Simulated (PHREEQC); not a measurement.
PHREEQC input (ion-association model, phreeqc.dat):

```
SOLUTION 1
  temp 94
  units mol/kgw
  pH 7 charge
  F 0.002
  Si 2.4e-07
END
```

Output (species under 1e-12 mol/kgw left out):

```
Initial solution 1.

-----------------------------Solution composition------------------------------

	Elements           Molality       Moles

	F                 2.000e-03   2.000e-03
	Si                2.400e-07   2.400e-07

----------------------------Description of solution----------------------------

                                       pH  =   3.302      Charge balance
                                       pe  =   4.000
    Specific Conductance (µS/cm,  94°C)  = 602
                        Density (g/cm³)  =   0.96260
                               Volume (L)  =   1.03890
                        Activity of water  =   1.000
                 Ionic strength (mol/kgw)  =   5.137e-04
                       Mass of water (kg)  =   1.000e+00
                 Total alkalinity (eq/kg)  =  -2.000e-03
                       Temperature (°C)  =  94.00
                  Electrical balance (eq)  =  -1.110e-16
 Percent error, 100*(Cat-|An|)/(Cat+|An|)  =  -0.00
                               Iterations  =   8
                                  Total H  = 1.110144e+02
                                  Total O  = 5.550622e+01

----------------------------Distribution of species----------------------------

                                               Log       Log       Log    mole V
   Species          Molality    Activity  Molality  Activity     Gamma  cm³/mol

   H+              5.137e-04   4.991e-04    -3.289    -3.302    -0.013      0.00
   OH-             9.521e-10   9.239e-10    -9.021    -9.034    -0.013     -5.48
   H2O             5.551e+01   1.000e+00     1.744    -0.000     0.000     18.72
F             2.000e-03
   HF              1.483e-03   1.483e-03    -2.829    -2.829     0.000     14.08
   F-              5.106e-04   4.955e-04    -3.292    -3.305    -0.013     -3.59
   HF2-            3.076e-06   2.985e-06    -5.512    -5.525    -0.013     21.77
   SiF6-2          2.162e-12   1.920e-12   -11.665   -11.717    -0.052     40.69
Si            2.400e-07
   H4SiO4          2.400e-07   2.400e-07    -6.620    -6.620     0.000     48.98
   SiF6-2          2.162e-12   1.920e-12   -11.665   -11.717    -0.052     40.69

------------------------------Saturation indices-------------------------------

  Phase               SI** log IAP   log K(367 K,   1 atm)

  Chalcedony       -3.72     -6.62   -2.90  SiO2
  H2(g)           -14.89    -18.00   -3.11  H2
  H2O(g)           -0.10     -0.00    0.10  H2O
  O2(g)           -35.19    -38.30   -3.11  O2
  Quartz           -3.46     -6.62   -3.16  SiO2
  SiO2(a)          -4.37     -6.62   -2.25  SiO2

**For a gas, SI = log10(fugacity). Fugacity = pressure * phi / 1 atm.
  For ideal gases, phi = 1.
```

Precipitation was switched off in this run. Complexes and solids missing from the database can't appear. At this temperature some constants are extrapolated from 25 °C, and those without enthalpy data are left unchanged. SiF6-2 is the database's only silicon fluoride. Rows of some solids may be left out of the saturation table. The pe isn't typed and stays at its default of 4, so the indices of metals, sulfur and redox gases mean little. Solids whose constants lack an enthalpy keep their 25 °C log K in the table.
